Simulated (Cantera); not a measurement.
An isothermal, constant-pressure homogeneous reactor starts with C2H6 : O2 : N2 = 0.022 : 0.014 : 1 (molar parts), equivalence ratio 5.5, at 1575 K and 1.01 bar.

Computed with Cantera and GRI-Mech 3.0 (53 species, 325 reactions). GRI-Mech 3.0 stops at C3 and has no aromatics, soot or wall deposition, so with more carbon than oxygen in the feed, carbon stays in small species such as C2H2 where larger ones or solid carbon would form.

One state of this run: x C2H6 = 1.59e-5; x O2 = 0.000552; x CO2 = 0.000734; x CH2CO = 4.63e-5; x C2H = 3.89e-8; x NO = 1.28e-7; x H2 = 0.0316. x: mole fraction; the columns are a selection and need not sum to one.

Problem. Which value of t (s) does it belong to?
A. 0.00366
B. 2.67
C. 10.0
D. 0.191

Solution. A, 0.00366
